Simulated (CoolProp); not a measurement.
The fluid at 298.15 K and 0.068 MPa is compressed adiabatically to 0.449 MPa with isentropic efficiency 0.8. The same conditions are run with several fluids, on thermodynamics alone (safety and materials aside).

Values from CoolProp's reference Helmholtz-energy equation of state of each fluid (R123: Younglove 1994; ethane: Bücker 2006; R236EA: Rui 2013; R13: Platzer 1990; R1234ze(Z): Akasaka 2019). The equations of Platzer and Polt are older, rougher fits.

| fluid | work (kJ/kg) | final temperature (K) | final density (kg/m³) |
|---|---|---|---|
| R123 | 38.8 | 360.9 | 25.6 |
| ethane | 223 | ___ | 3.99 |
| R236EA | ___ | 347.7 | 26.0 |
| R13 | ___ | 390.2 | 14.7 |
| R1234ze(Z) | 52.9 | 364.9 | ___ |

Question: Complete the blanks.

Answer: 
- ethane, final temperature (K): 412.1
- R236EA, work (kJ/kg): 38.9
- R13, work (kJ/kg): 62.2
- R1234ze(Z), final density (kg/m³): 18.5
